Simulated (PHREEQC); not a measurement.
Part of a PHREEQC output (ion-association model, phreeqc.dat) (species under 1e-09 mol/kgw left out):

```
Initial solution 1.

-----------------------------Solution composition------------------------------

	Elements           Molality       Moles

	Cl                5.500e-03   5.500e-03
	F                 2.870e-01   2.870e-01
	K                 2.700e-02   2.700e-02
	Si                1.000e-06   1.000e-06

----------------------------Description of solution----------------------------

                                       pH  =   1.966      Charge balance
                                       pe  =   4.000
    Specific Conductance (µS/cm,  25°C)  = 6841
                        Density (g/cm³)  =   1.00036
                               Volume (L)  =   1.00661
                        Activity of water  =   0.995
                 Ionic strength (mol/kgw)  =   3.952e-02
                       Mass of water (kg)  =   1.000e+00
                 Total alkalinity (eq/kg)  =  -2.655e-01
                       Temperature (°C)  =  25.00
                  Electrical balance (eq)  =   1.417e-17
 Percent error, 100*(Cat-|An|)/(Cat+|An|)  =   0.00
                               Iterations  =  20
                                  Total H  = 1.112779e+02
                                  Total O  = 5.550622e+01

----------------------------Distribution of species----------------------------

                                               Log       Log       Log    mole V
   Species          Molality    Activity  Molality  Activity     Gamma  cm³/mol

   H+              1.252e-02   1.081e-02    -1.902    -1.966    -0.064      0.00
   H2O             5.551e+01   9.946e-01     1.744    -0.002     0.000     18.07
Cl            5.500e-03
   Cl-             5.500e-03   4.561e-03    -2.260    -2.341    -0.081     18.23
F             2.870e-01
   HF              2.368e-01   2.389e-01    -0.626    -0.622     0.004     12.50
   F-              1.783e-02   1.474e-02    -1.749    -1.831    -0.083     -1.16
   HF2-            1.619e-02   1.351e-02    -1.791    -1.869    -0.079     22.22
   SiF6-2          1.000e-06   4.946e-07    -6.000    -6.306    -0.306     43.20
K             2.700e-02
   K+              2.700e-02   2.236e-02    -1.569    -1.651    -0.082      9.15
Si            1.000e-06
   SiF6-2          1.000e-06   4.946e-07    -6.000    -6.306    -0.306     43.20

------------------------------Saturation indices-------------------------------

  Phase               SI** log IAP   log K(298 K,   1 atm)

  Chalcedony      -14.09    -17.64   -3.55  SiO2
  H2(g)           -11.98    -15.08   -3.10  H2
  H2O(g)           -1.51     -0.00    1.50  H2O
  O2(g)           -59.33    -62.22   -2.89  O2
  Quartz          -13.66    -17.64   -3.98  SiO2
  SiO2(a)         -14.92    -17.64   -2.71  SiO2
  Sylvite          -4.89     -3.99    0.90  KCl

**For a gas, SI = log10(fugacity). Fugacity = pressure * phi / 1 atm.
  For ideal gases, phi = 1.
```

Q: What share of the F does its main species hold, and what mean charge does dissolved F carry?

A: HF holds 83 % of the F; over all its species the charge per F is -0.12.

No solid was allowed to form. SiF6-2 is the database's only silicon fluoride. Rows of some solids may be left out of the saturation table. The pe isn't typed and stays at its default of 4, so the indices of metals, sulfur and redox gases mean little. The printed conductance leaves out ions that have no diffusion coefficient in the database.
